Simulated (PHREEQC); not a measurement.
Solution A (0.0014 mol NiCl2, 3.4e-05 mol H3BO3 and 0.18 mol H2SO4 per kg of water) is mixed with solution B (1 mmol/kgw H3PO4, 0.062 mmol/kgw Cd(NO3)2, 4.4 mmol/kgw CsCl and 25 mmol/kgw Cs2CO3) at 35 °C; shares are by mass of water, 1 kg in all. O2 is buffered at 0.21 atm. The system is closed to CO2. The run lets Cd(OH)2, Otavite, Cd3(PO4)2, CdOHCl, Ni(OH)2, NiCO3, Ni3(PO4)2, Ni4(OH)6SO4, Morenosite precipitate or redissolve, and no other solid.

The numbers come from PHREEQC with the ion-association model, wateq4f.dat.

| share of solution B | pH | Otavite (mol) | HPO4-2 (mol/kgw) | HSO4- (mol/kgw) | CO3-2 (mol/kgw) | H2PO4- (mol/kgw) | CO2 (mol/kgw) |
|---|---|---|---|---|---|---|---|
| 0 | 0.80 | 0 | 0 | 0.158 | 0 | 0 | 0 |
| 0.1 | 0.85 | 0 | 6.80e-12 | 0.141 | 0 | 5.72e-6 | 0.00250 |
| 0.2 | 0.91 | 0 | 1.71e-11 | 0.123 | 0 | 1.29e-5 | 0.00500 |
| 0.3 | 0.98 | 0 | 3.35e-11 | 0.106 | 0 | 2.21e-5 | 0.00750 |
| 0.4 | 1.06 | 0 | 6.16e-11 | 0.0882 | 0 | 3.47e-5 | 0.01000 |
| 0.5 | 1.16 | 0 | 1.16e-10 | 0.0706 | 0 | 5.30e-5 | 0.0125 |
| 0.6 | 1.30 | 0 | 2.37e-10 | 0.0529 | 0 | 8.27e-5 | 0.0150 |
| 0.7 | 1.50 | 0 | 6.09e-10 | 0.0349 | 0 | 0.000140 | 0.0175 |
| 0.8 | 1.87 | 0 | 2.86e-9 | 0.0162 | 0 | 0.000292 | 0.0200 |
| 0.9 | 5.94 | 4.10e-5 | 8.95e-5 | 1.31e-6 | 7.23e-7 | 0.000810 | 0.0146 |
| 1 | 10.74 | 6.20e-5 | 0.000914 | 0 | 0.0214 | 1.26e-7 | 1.03e-7 |

Otavite from share of solution B = 0.9 (pH 5.94).

H3PO4, which wateq4f.dat lacks, is added to it with the constant of phreeqc.dat. The database has no phosphate complexes of Cd, Ni. The database's cadmium carbonate complexes are estimates of doubtful size. The database's nickel carbonate constants are estimates that later reviews lower a good deal.
